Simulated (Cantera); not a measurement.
What does this Cantera script print?

```python
import numpy as np
import cantera as ct

gas_names = """
    H HNO HNO2 HNO3 HO2 H2 H2O H2O2 N NH NH2 NH3 NH2OH NO NO2 NO3 N2 N2H2 N2H4 N2O O OH O2 O3 Ti TiO
    TiO2
""".split()
cond_names = """
    H2O(s) H2O(L) Ti(a) Ti(b) Ti(L) TiN(s) TiN(L) TiO(a) TiO(b) TiO(L) TiO2(ru) TiO2(L) Ti2O3(a)
    Ti2O3(b) Ti2O3(L) Ti3O5(a) Ti3O5(b) Ti3O5(L) Ti4O7(s) Ti4O7(L)
""".split()


# ... load() reads the species with a 1 bar reference pressure and builds the phases ...
atoms = {
    'TiN': {'Ti': 1, 'N': 1},
    'H2O': {'H': 2, 'O': 1},
    'H2': {'H': 2},
}
top_T = {}  # K; cautious upper limits of use, not melting points


# ... equilibrate(T, P, feed) seeds the gas with the atoms and calls Mixture.equilibrate('TP', solver="vcs", rtol=1e-11, max_steps=5000) ...
results = []
feed = {'TiN': 1, 'H2O': 0.1, 'H2': 0.38}  # mol
T = 1373.15  # K
P = 133.322  # Pa
mix = equilibrate(T, P, feed)
results.append((T, P, feed, dict(zip(mix.species_names, mix.species_moles))))
x = sorted(zip(gas.X, gas.species_names), reverse=True)
print(f"T = {T:g} K  P = {P:g} Pa  gas = {mix.phase_moles(0):.4g} mol")
print("   x: " + "  ".join(f"{s} {v:.3e}" for v, s in x if v > 1e-06))
print("   condensed (mol): " + ("  ".join(f"{mix.phase(i).name} {mix.phase_moles(i):.4g}"
      for i in range(1, mix.n_phases) if mix.phase_moles(i) > 1e-12) or "none"))
```

Output:

```
T = 1373.15 K  P = 133.322 Pa  gas = 0.5133 mol
   x: H2 9.349e-01  N2 6.491e-02  H 8.837e-05  H2O 7.808e-05
   condensed (mol): TiN(s) 0.9334  Ti2O3(b) 0.03332
```

Cantera equilibrium calculation (NASA polynomials, part measured and part estimated; ideal gas, pure solids and liquids). Mutual solubility and eutectic melting of coexisting phases are not modelled. TiN: taken at fixed stoichiometry.
